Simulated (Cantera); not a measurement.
Input (Python, Cantera) and output of one run.

```python
import numpy as np
import cantera as ct

gas_names = """
    C CCL CCL2 CCL3 CCL4 CH CHCL CHCL3 CH2 CH2CL2 CH3 CH3CL CH4 C2 C2CL2 C2CL4 C2CL6 C2H C2HCL
    C2H2,acetylene C2H2,vinylidene C2H3,vinyl C2H4 C2H5 C2H6 C3 C3H3,propargyl C3H4,allene C3H4,propyne
    C3H4,cyclo- C3H5,allyl C3H6,propylene C3H6,cyclo- C3H7,n-propyl C3H7,i-propyl C3H8 C4 C4H2
    C4H4,1,3-cyclo- C4H6,butadiene C4H6,2-butyne C4H6,cyclo- C4H8,1-butene C4H8,cis2-buten
    C4H8,tr2-butene C4H8,isobutene C4H8,cyclo- C4H9,n-butyl C4H9,i-butyl C4H9,s-butyl C4H9,t-butyl
    C4H10,isobutane C4H10,n-butane C5 C5H6,1,3cyclo- C5H8,cyclo- C5H10,1-pentene C5H10,cyclo-
    C5H11,pentyl C5H11,t-pentyl C5H12,n-pentane C5H12,i-pentane CH3C(CH3)2CH3 C6H2 C6H5,phenyl C6H6
    C6H10,cyclo- C6H12,1-hexene C6H12,cyclo- C6H13,n-hexyl C7H7,benzyl C7H8 C7H14,1-heptene
    C7H15,n-heptyl C7H16,n-heptane C8H8,styrene C8H10,ethylbenz C8H16,1-octene C8H17,n-octyl
    C8H18,isooctane C8H18,n-octane C9H19,n-nonyl C10H8,naphthale C10H21,n-decyl C12H9,o-bipheny
    C12H10,bipheny CL CL2 H HCL H2 Si SiC SiC2 SiC4H12 SiCL SiCL2 SiCL3 SiCL4 SiH SiHCL3 SiH2 SiH2CL2
    SiH3 SiH3CL SiH4 Si2 Si2C Si3
""".split()
cond_names = """
    C(gr) C6H6(L) C7H8(L) C8H18(L),n-octa Si(cr) Si(L) SiC(b)
""".split()


def load(file, names, dense=False):
    # The tables refer to 1 bar. Condensed volumes are neglected.
    table = {s.name: s for s in ct.Species.list_from_file(file)}
    out = []
    for n in names:
        d = dict(table[n].input_data)
        d["thermo"] = dict(d["thermo"], **{"reference-pressure": 1e5})
        if dense:
            d["equation-of-state"] = {"model": "constant-volume", "density": "1e6 g/cm^3"}
        out.append(ct.Species.from_dict(d))
    return out


gas = ct.Solution(thermo="ideal-gas", species=load("nasa_gas.yaml", gas_names))
cond = {s.name: ct.Solution(thermo="fixed-stoichiometry", species=[s], name=s.name)
        for s in load("nasa_condensed.yaml", cond_names, dense=True)}
atoms = {
    'SiH2Cl2': {'Si': 1, 'H': 2, 'CL': 2},
    'C2H2': {'C': 2, 'H': 2},
    'H2': {'H': 2},
}
top_T = {'C(gr)': 4500, 'SiC(b)': 3050}  # K; cautious upper limits of use, not melting points


def equilibrate(T, P, feed):
    n = {}
    for name, mol in feed.items():
        for a, k in atoms[name].items():
            n[a] = n.get(a, 0.0) + k * mol
    gas.TPX = T, P, n
    mass = sum(n.values()) * gas.mean_molecular_weight
    gas.equilibrate("TP")
    valid = [c for c in cond.values() if c.min_temp <= T <= top_T.get(c.name, c.max_temp)]
    mix = ct.Mixture([(gas, mass / gas.mean_molecular_weight)] + [(c, 0.0) for c in valid])
    mix.T, mix.P = T, P
    mix.equilibrate("TP", solver="vcs", rtol=1e-11, max_steps=5000)
    return mix


results = []
feed = {'SiH2Cl2': 1, 'C2H2': 0.074, 'H2': 190}  # mol
P = 1900  # Pa
for T in [1700, 1800, 1900, 2000, 2100, 2200, 2300, 2400, 2500, 2600]:
    mix = equilibrate(T, P, feed)
    results.append((T, P, feed, dict(zip(mix.species_names, mix.species_moles))))

top = {s: max(r[3][s] / sum(r[3][g] for g in gas_names) for r in results) for s in gas_names}
cols = sorted((s for s in top if top[s] > 1e-05), key=lambda s: -top[s])[:8]
seen = [c for c in cond_names if any(r[3].get(c, 0) > 1e-12 for r in results)]
print("log10 of partial pressures in bar; condensed amounts in mol")
print(f"{'T/K':>10s}" + "".join(f"{s[:9]:>10s}" for s in cols + seen))
for T, P, feed, n in results:
    ng = sum(n[g] for g in gas_names)
    print(f"{T:10.4g}" + "".join(f"{np.log10(max(n[s] / ng * P / 1e5, 1e-99)):10.3f}" for s in cols)
          + "".join(f"{n.get(c, 0):10.4g}" for c in seen))
```

Output:

```
log10 of partial pressures in bar; condensed amounts in mol
       T/K        H2         H       HCL        Si        CL     SiCL2 C2H2,acet       SiH     Si(L)    SiC(b)
      1700    -1.726    -4.695    -3.734    -6.168    -6.812    -5.188    -9.518    -6.842    0.7737    0.1479
      1800    -1.727    -4.309    -3.732    -5.498    -6.430    -5.246    -8.719    -6.304    0.7471    0.1475
      1900    -1.729    -3.965    -3.732    -4.899    -6.090    -5.303    -8.007    -5.825     0.634    0.1455
      2000    -1.732    -3.655    -3.735    -4.361    -5.786    -5.359    -7.368    -5.396    0.2613    0.1347
      2100    -1.737    -3.375    -3.731    -4.157    -5.502    -5.677    -6.229    -5.292         0    0.1043
      2200    -1.746    -3.122    -3.734    -4.093    -5.249    -6.097    -5.323    -5.320         0         0
      2300    -1.759    -2.894    -3.747    -4.069    -5.024    -6.529    -5.258    -5.383         0         0
      2400    -1.778    -2.688    -3.769    -4.063    -4.825    -6.956    -5.239    -5.462         0         0
      2500    -1.807    -2.503    -3.803    -4.068    -4.649    -7.375    -5.244    -5.550         0         0
      2600    -1.849    -2.340    -3.851    -4.081    -4.497    -7.790    -5.265    -5.647         0         0
```

Cantera equilibrium calculation (NASA polynomials, part measured and part estimated; ideal gas, pure solids and liquids). Mutual solubility and eutectic melting of coexisting phases are not modelled. The tables' values for SiCl are old estimates; treat these amounts as uncertain. Gases not in the tables: Si2H6 and higher silanes.
